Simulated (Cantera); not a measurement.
Source: NASA polynomial tables (part measured, part estimated), evaluated in Cantera. Values are per mole of reaction as written; species without (g) are pure solids or liquids, kept so even where they would boil at 1 bar. NbO: taken at fixed stoichiometry.

2 H2O(g) + Nb → 4 H(g) + NbO2(g)

```json
[
 {"T (K)": "300", "ΔH° (kJ)": "1155.7", "ΔS° (J/K)": "317.9", "ΔG° (kJ)": "1060.3", "log10 K": "-184.62"},
 {"T (K)": "2073", "ΔH° (kJ)": "(withheld)", "ΔS° (J/K)": "(withheld)", "ΔG° (kJ)": "(withheld)", "log10 K": "(withheld)"},
 {"T (K)": "2123", "ΔH° (kJ)": "1195.8", "ΔS° (J/K)": "372.1", "ΔG° (kJ)": "405.8", "log10 K": "-9.98"},
 {"T (K)": "2173", "ΔH° (kJ)": "(withheld)", "ΔS° (J/K)": "(withheld)", "ΔG° (kJ)": "(withheld)", "log10 K": "(withheld)"},
 {"T (K)": "2223", "ΔH° (kJ)": "(withheld)", "ΔS° (J/K)": "(withheld)", "ΔG° (kJ)": "(withheld)", "log10 K": "(withheld)"},
 {"T (K)": "2273", "ΔH° (kJ)": "(withheld)", "ΔS° (J/K)": "(withheld)", "ΔG° (kJ)": "(withheld)", "log10 K": "(withheld)"}
]
```

**Question.** Fill in the missing entries.

**Answer.** 
- 2073, ΔH° (kJ): 1195.7
- 2073, ΔS° (J/K): 372.1
- 2073, ΔG° (kJ): 424.4
- 2073, log10 K: -10.69
- 2173, ΔH° (kJ): 1195.8
- 2173, ΔS° (J/K): 372.1
- 2173, ΔG° (kJ): 387.2
- 2173, log10 K: -9.31
- 2223, ΔH° (kJ): 1195.8
- 2223, ΔS° (J/K): 372.1
- 2223, ΔG° (kJ): 368.6
- 2223, log10 K: -8.66
- 2273, ΔH° (kJ): 1195.7
- 2273, ΔS° (J/K): 372.1
- 2273, ΔG° (kJ): 350.0
- 2273, log10 K: -8.04
